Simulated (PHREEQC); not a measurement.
0.1 mol of Gypsum (CaSO4:2H2O) is brought to equilibrium with 1 kg of water, with rising amounts of SrBr2, at 17 °C. Oxygen is held at 0.21 atm. CO2 from the air is kept out. The run lets Gypsum, Celestite, Portlandite precipitate or redissolve, and no other solid.

Computed with PHREEQC (ion-association model, wateq4f.dat).

```
SrBr2 added (mol)  dissolved Ca (mol/kgw)  dissolved S (mol/kgw)  Celestite (mol)  Sr+2 (mol/kgw)  SrSO4 (mol/kgw)
-----------------  ----------------------  ---------------------  ---------------  --------------  ---------------
0                                  0.0151                 0.0151                0               0                0
0.00208                            0.0163                 0.0144          0.00193        0.000105          4.20e-5
0.00417                            0.0177                 0.0137          0.00401        0.000118          4.19e-5
0.00625                            0.0192                 0.0131          0.00608        0.000131          4.19e-5
0.00833                            0.0208                 0.0127          0.00814        0.000146          4.19e-5
0.0104                             0.0224                 0.0122           0.0102        0.000161          4.18e-5
0.0125                             0.0242                 0.0119           0.0123        0.000176          4.18e-5
0.0146                             0.0259                 0.0116           0.0144        0.000192          4.17e-5
0.0167                             0.0277                 0.0113           0.0164        0.000209          4.17e-5
0.0187                             0.0295                 0.0111           0.0184        0.000225          4.16e-5
0.0208                             0.0313                 0.0108           0.0205        0.000242          4.16e-5
0.0229                             0.0332                 0.0107           0.0226        0.000259          4.15e-5
0.025                              0.0351                 0.0105           0.0247        0.000276          4.15e-5
```

Celestite from SrBr2 added = 0.00208 mol.

Complexes and solids missing from the database can't appear.
